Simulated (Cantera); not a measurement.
Standard-state values (1 bar) from the NASA 1993 polynomials, evaluated with Cantera. Values are per mole of reaction as written; species without (g) are pure solids or liquids, kept so even where they would boil at 1 bar.

Task: Between 300 and 1325 K, where is each reaction favourable under standard conditions?
- 2 HF(g) + MgCl₂ → 2 F(g) + 2 HCl(g) + Mg

Result: 
- 2 HF(g) + MgCl₂ → 2 F(g) + 2 HCl(g) + Mg: ΔG° is 1075 kJ at 300 K and 798 kJ at 1325 K; it stays positive (K < 1). ΔH° is 1118 kJ and ΔS° 242 J/K at 1325 K.
